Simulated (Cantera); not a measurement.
**Reactions in the system Li-N-O**

Source: NASA polynomial tables (part measured, part estimated), evaluated in Cantera. Values are per mole of reaction as written; species without (g) are pure solids or liquids, kept so even where they would boil at 1 bar.

8 Li(g) + 2 NO2(g) = N2(g) + 4 Li2O

```
T (K)  ΔH° (kJ)  ΔS° (J/K)  ΔG° (kJ)  log10 K  condensed phases
-----  --------  ---------  --------  -------  ----------------
300     -3737.6    -1247.2   -3363.4   585.61           Li2O(s)
1775    -3585.3    -1101.2   -1630.6    47.98           Li2O(s)
1850    -3339.5     -967.8   -1549.1    43.74           Li2O(l)
1925    -3327.9     -961.6   -1476.8    40.07           Li2O(l)
2000    -3316.3     -955.7   -1404.8    36.69           Li2O(l)
2075    -3304.7     -950.0   -1333.4    33.57           Li2O(l)
```
